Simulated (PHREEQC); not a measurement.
Predominance of Fe at 25 °C: total Fe 2e-05 mol/kgw, in an inert sodium salt; pH is set by adding NaOH or an inert acid, and the ionic strength runs from 0.010 to 0.15 mol/kgw over the map. No CO2 enters from the air. The second axis is log10 of total F in mol/kgw; Fe is present as Fe(3), under 0.21 atm of O2. Solids allowed: Goethite. Others were left out.  Each point names the form that holds most of the Fe.

Model: ion-association model, wateq4f.dat, run in PHREEQC.

Question: At log total F = -7.6, how does the predominant form change with pH (grid from 1 to 13, step 1)?

Answer: Fe+3 at pH 1; Goethite (solid) at pH 2 to 13.

Question: At log total F = -3.02, how does the predominant form change with pH (grid from 1 to 13, step 1)?

Answer: FeF+2 at pH 1; FeF2+ at pH 2; Goethite (solid) at pH 3 to 13.

Phases and species missing from the database can't appear, and slow reactions may keep a real system off this map. Fluoro complexes past AlF4- and FeF3 are missing from the database.
